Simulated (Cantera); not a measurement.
A closed system holds: 1 mol SiH4, a varied amount of C3H8, 67 mol H2, held at 4900 Pa.

Method: chemical equilibrium by Gibbs-energy minimisation in Cantera with the NASA 1993 tables (ideal gas, pure condensed phases). Candidate condensed phases: C, C6H6, C7H8, C8H18, Si, SiC; 87 gas species. Mutual solubility and eutectic melting of coexisting phases are not modelled. Equilibrium is a limit: real reactors are often held back by kinetics, nucleation or transport.

Problem. What condenses at these points (T in °C, n(C3H8) in mol): (1900, 0.31); (2200, 0.039); (1400, 0.28); (2100, 0.063); (2200, 0.21); (1700, 0.16)?

Solution. 
```csv
T (°C),n(C3H8) in mol,condensed phases,Si condensed (%)
1900,0.31,SiC,87.2
2200,0.039,gas only,0.0
1400,0.28,Si + SiC,99.8
2100,0.063,gas only,0.0
2200,0.21,gas only,0.0
1700,0.16,Si + SiC,93.8
```
